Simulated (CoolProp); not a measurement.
The fluid at 341.58 K and 11.4 MPa (liquid) is heated at constant pressure to 447.8 K. The same conditions are run with several fluids, on thermodynamics alone (safety and materials aside).

Model: reference Helmholtz-energy equation of state of each fluid (R365MFC: Lemmon 2016; acetone: Lemmon 2006; octamethylcyclotetrasiloxane (D4): Thol 2015), in CoolProp.

Rank R365MFC, acetone, octamethylcyclotetrasiloxane (D4) by heat (kJ/kg), highest first.

acetone (255), octamethylcyclotetrasiloxane (D4) (196), R365MFC (164)

```
fluid                              final density (kg/m³)
---------------------------------  ---------------------
R365MFC                                              948
acetone                                              617
octamethylcyclotetrasiloxane (D4)                    811
```
